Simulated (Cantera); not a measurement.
Input: 1 mol CCl4, 1.4 mol H2, at 0.133 bar.

Equilibrium computed with Cantera from the NASA thermochemical tables; the gas is ideal and each condensed phase is pure. Candidate condensed phases: C, C6H6, C7H8, C8H18; 91 gas species. Kinetics and transport are ignored. All values below are at 1802 °C.

Base state: HCl 0.707, Cl 0.281, Cl2 0.0112, H2 0.000183, H 9.87e-5, C2Cl2 1.16e-5 (mole fractions); condensed: C(graphite).

Task: What changes in the equilibrium state with this change: pressure from 0.133 bar to 0.0100 bar?

Result: 
```
species             before     after
----------------  --------  --------
HCl                  0.707     0.693
Cl                   0.281     0.303
H2                0.000183   0.00203
Cl2                 0.0112  0.000968
H                  9.87e-5   0.00120
C2Cl2              1.16e-5   1.00e-6
C(graphite), mol     1.000     1.000
```
